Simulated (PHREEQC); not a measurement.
Part of a PHREEQC output (ion-association model, phreeqc.dat) (species under 1e-09 mol/kgw left out):

```
Initial solution 1.

-----------------------------Solution composition------------------------------

	Elements           Molality       Moles

	C(4)              4.800e-04   4.800e-04
	Na                1.410e-01   1.410e-01
	S(6)              1.400e-01   1.400e-01

----------------------------Description of solution----------------------------

                                       pH  =   1.341      Charge balance
                                       pe  =   4.000
    Specific Conductance (µS/cm,  25°C)  = 28842
                        Density (g/cm³)  =   1.00964
                               Volume (L)  =   1.00714
                        Activity of water  =   0.994
                 Ionic strength (mol/kgw)  =   2.392e-01
                       Mass of water (kg)  =   1.000e+00
                 Total alkalinity (eq/kg)  =  -1.390e-01
                       Total CO2 (mol/kg)  =   4.800e-04
                       Temperature (°C)  =  25.00
                  Electrical balance (eq)  =   4.163e-17
 Percent error, 100*(Cat-|An|)/(Cat+|An|)  =   0.00
                               Iterations  =  10
                                  Total H  = 1.111515e+02
                                  Total O  = 5.606718e+01

----------------------------Distribution of species----------------------------

                                               Log       Log       Log    mole V
   Species          Molality    Activity  Molality  Activity     Gamma  cm³/mol

   H+              5.768e-02   4.561e-02    -1.239    -1.341    -0.102      0.00
   H2O             5.551e+01   9.944e-01     1.744    -0.002     0.000     18.07
C(4)          4.800e-04
   CO2             4.800e-04   5.072e-04    -3.319    -3.295     0.024     34.43
   HCO3-           6.689e-09   4.918e-09    -8.175    -8.308    -0.134     25.66
   (CO2)2          4.468e-09   4.721e-09    -8.350    -8.326     0.024     68.87
Na            1.410e-01
   Na+             1.319e-01   9.756e-02    -0.880    -1.011    -0.131     -0.88
   NaSO4-          9.027e-03   6.637e-03    -2.044    -2.178    -0.134     17.96
S(6)          1.400e-01
   HSO4-           8.136e-02   6.019e-02    -1.090    -1.221    -0.131     40.69
   SO4-2           4.961e-02   1.357e-02    -1.304    -1.867    -0.563     16.24
   NaSO4-          9.027e-03   6.637e-03    -2.044    -2.178    -0.134     17.96

------------------------------Saturation indices-------------------------------

  Phase               SI** log IAP   log K(298 K,   1 atm)

  CO2(g)           -1.83     -3.29   -1.47  CO2
  H2(g)           -10.73    -13.83   -3.10  H2
  H2O(g)           -1.51     -0.00    1.50  H2O
  O2(g)           -61.83    -64.72   -2.89  O2

**For a gas, SI = log10(fugacity). Fugacity = pressure * phi / 1 atm.
  For ideal gases, phi = 1.
```

**Question.** What share of the Na does its main species hold, and what mean charge does dissolved Na carry?

**Answer.** Na+ holds 94 % of the Na; over all its species the charge per Na is 0.87.

No solid was allowed to form. Rows of some solids may be left out of the saturation table. The pe isn't typed and stays at its default of 4, so the indices of metals, sulfur and redox gases mean little.
